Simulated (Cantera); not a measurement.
A freely propagating, adiabatic, planar premixed flame of C₂H₆ : O₂ : N₂ = 1 : 4.43 : 16.7 (molar parts), unburnt at 548 K and 0.128 atm; multicomponent transport, grid criteria slope 0.08 and curve 0.16, no radiation.

Detailed kinetics in Cantera: GRI-Mech 3.0 (53 species, 325 reactions). Burning velocities carry a grid error of a few per cent, more on coarse grids.

Q: Predict: laminar burning velocity; thermal thickness; peak x(O); peak x(CH₂CO); peak x(C₂H₄); peak x(HCN).

A: 
```json
{
 "laminar_burning_velocity": "131 cm/s",
 "thermal_thickness": "2.10 mm",
 "peak x(O)": "0.00939",
 "peak x(CH₂CO)": "0.000633",
 "peak x(C₂H₄)": "0.00380",
 "peak x(HCN)": "1.10e-6"
}
```
